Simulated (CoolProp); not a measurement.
The fluid at 335.38 K and 5.72 MPa is throttled through a valve to 3.11 MPa with no heat exchange. The same conditions are run with several fluids, on thermodynamics alone (safety and materials aside).

Computed with CoolProp (reference Helmholtz-energy equation of state of each fluid (R1132(E): Akasaka 2024; n-nonane: Lemmon 2006; CF3OCH3 (HFE-143m): Akasaka 2012; 1-butene: Lemmon 2005; sulfur dioxide: Gao 2016)).

Q: Rank R1132(E), n-nonane, CF3OCH3 (HFE-143m), 1-butene, sulfur dioxide by temperature change (K), highest first.

A: n-nonane (+1.0), 1-butene (+0.3), sulfur dioxide (+0.2), CF3OCH3 (HFE-143m) (-0.6), R1132(E) (-10.8)

| fluid | final phase | final density (kg/m³) |
|---|---|---|
| R1132(E) | two-phase, vapour fraction 0.124 | 465 |
| n-nonane | liquid | 687 |
| CF3OCH3 (HFE-143m) | liquid | 972 |
| 1-butene | liquid | 544 |
| sulfur dioxide | liquid | 1260 |
